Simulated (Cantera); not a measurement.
A perfectly stirred reactor is fed with 2.57 % C₂H₆, 20.5 % O₂, 77.0 % N₂, at 760 Torr; it is adiabatic with a 450 K inlet, and is followed from long to short residence time, starting on the burning branch (τ in s: 0.2, 0.072, 0.026, 0.0095, 0.0034, 0.0012, 0.00045, 0.00016, 5.9e-05, 2.1e-05, 7.7e-06).

Computed with Cantera and GRI-Mech 3.0 (53 species, 325 reactions).

### Question
Predict: blow-out, bracketed by the residence times tried; x(C₂H₆) at τ = 0.200 s; x(O₂) at τ = 0.200 s; x(H) at τ = 0.200 s; x(CH₃) at τ = 0.200 s; x(C₂H₆) at τ = 1.20 ms; x(O₂) at τ = 1.20 ms; x(H) at τ = 1.20 ms; x(HCN) at τ = 1.20 ms; x(CH₃) at τ = 1.20 ms.

### Answer
```json
{
 "blow_out_bracketed_by_the_residence_times_tried": "burning at 1.20 ms, out at 0.450 ms",
 "x(C₂H₆) at τ = 0.200 s": "2.26e-6",
 "x(O₂) at τ = 0.200 s": "0.113",
 "x(H) at τ = 0.200 s": "4.28e-6",
 "x(CH₃) at τ = 0.200 s": "3.35e-7",
 "x(C₂H₆) at τ = 1.20 ms": "0.000109",
 "x(O₂) at τ = 1.20 ms": "0.118",
 "x(H) at τ = 1.20 ms": "0.000245",
 "x(HCN) at τ = 1.20 ms": "5.12e-9",
 "x(CH₃) at τ = 1.20 ms": "2.99e-5"
}
```
